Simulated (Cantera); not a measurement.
A Cantera script and what it prints.

```python
import numpy as np
import cantera as ct

gas_names = """
    N2 NO2 NO
""".split()
cond_names = """
    Ti3O5(a) Ti3O5(b) Ti3O5(L) Ti(a) Ti(b) Ti(L) Ti4O7(s) Ti4O7(L) Ti2O3(a) Ti2O3(b) Ti2O3(L)
""".split()


def load(file, names, dense=False):
    # The tables refer to 1 bar. Condensed volumes are neglected.
    table = {s.name: s for s in ct.Species.list_from_file(file)}
    out = []
    for n in names:
        d = dict(table[n].input_data)
        d["thermo"] = dict(d["thermo"], **{"reference-pressure": 1e5})
        if dense:
            d["equation-of-state"] = {"model": "constant-volume", "density": "1e6 g/cm^3"}
        out.append(ct.Species.from_dict(d))
    return out


species = {s.name: s for s in load("nasa_gas.yaml", gas_names) + load("nasa_condensed.yaml", cond_names)}
# Each term lists the table entries of one substance; the one whose range holds T is used.
reactions = {
    '5 N2(g) + 4 Ti3O5 = 12 Ti + 10 NO2(g)':
        [(-5, ['N2']), (-4, ['Ti3O5(a)', 'Ti3O5(b)', 'Ti3O5(L)']), (12, ['Ti(a)', 'Ti(b)', 'Ti(L)']), (10, ['NO2'])],
    'Ti4O7 + NO(g) = 2 Ti2O3 + NO2(g)':
        [(-1, ['Ti4O7(s)', 'Ti4O7(L)']), (-1, ['NO']), (2, ['Ti2O3(a)', 'Ti2O3(b)', 'Ti2O3(L)']), (1, ['NO2'])],
}


def pick(names, T):
    return next(species[n] for n in names if species[n].thermo.min_temp <= T <= species[n].thermo.max_temp)


results = []
for label, terms in reactions.items():
    print(label)
    print("     T/K   dH/kJ  dS/(J/K)   dG/kJ   log10 K")
    for T in [725, 750, 775, 800, 825, 850, 875, 900, 925, 950]:
        used = [(nu, pick(names, T)) for nu, names in terms]
        dH = sum(nu * s.thermo.h(T) for nu, s in used) / 1e6
        dS = sum(nu * s.thermo.s(T) for nu, s in used) / 1e3
        dG = dH - T * dS / 1e3
        logK = -dG * 1e6 / (ct.gas_constant * T * np.log(10))
        results.append((label, T, dH, dS, dG, logK, [s.name for _, s in used]))
        print(f"{T:8g} {dH:8.1f} {dS:8.1f} {dG:8.1f} {logK:8.2f}")
```

Result:

```
5 N2(g) + 4 Ti3O5 = 12 Ti + 10 NO2(g)
     T/K   dH/kJ  dS/(J/K)   dG/kJ   log10 K
     725  10075.5   1069.6   9300.0  -670.03
     750  10073.2   1066.6   9273.3  -645.84
     775  10071.0   1063.7   9246.7  -623.21
     800  10068.8   1060.9   9220.1  -602.00
     825  10066.7   1058.2   9193.6  -582.08
     850  10064.5   1055.7   9167.2  -563.34
     875  10062.4   1053.3   9140.8  -545.67
     900  10060.3   1050.9   9114.5  -528.98
     925  10058.3   1048.7   9088.3  -513.20
     950  10056.3   1046.5   9062.1  -498.26
Ti4O7 + NO(g) = 2 Ti2O3 + NO2(g)
     T/K   dH/kJ  dS/(J/K)   dG/kJ   log10 K
     725    313.3     -0.6    313.7   -22.60
     750    313.7      0.0    313.7   -21.85
     775    314.2      0.6    313.7   -21.14
     800    314.6      1.2    313.7   -20.48
     825    315.1      1.7    313.7   -19.86
     850    315.5      2.2    313.6   -19.27
     875    315.9      2.7    313.6   -18.72
     900    316.4      3.2    313.5   -18.19
     925    316.8      3.7    313.4   -17.70
     950    317.2      4.1    313.3   -17.23
```

Cantera with NASA thermochemical tables; ideal gases at 1 bar, condensed phases pure. Condensed species are held in their standard states even where they would react or evaporate.
